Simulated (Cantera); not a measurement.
Cantera with NASA thermochemical tables; ideal gases at 1 bar, condensed phases pure. Values are per mole of reaction as written; species without (g) are pure solids or liquids, kept so even where they would boil at 1 bar. NbO: taken at fixed stoichiometry.

V + O2(g) → VO2(g), with ΔH° = -232.7 kJ and ΔS° = 31.1 J/K at 300 K.

Question: How far is the shortcut ΔG° ≈ ΔH°(300 K) − T·ΔS°(300 K) from the full temperature-dependent value at 1325, 1425, 1525, 1625, 1725 K?

Answer: 
| T (K) | shortcut (kJ) | full (kJ) | difference (kJ) | difference in log10 K |
|---|---|---|---|---|
| 1325 | -273.9 | -265.9 | -8.0 | 0.32 |
| 1425 | -277.0 | -267.6 | -9.4 | 0.34 |
| 1525 | -280.1 | -269.3 | -10.8 | 0.37 |
| 1625 | -283.2 | -270.9 | -12.4 | 0.40 |
| 1725 | -286.3 | -272.3 | -14.0 | 0.42 |
The shortcut ignores the heat-capacity change of the reaction.
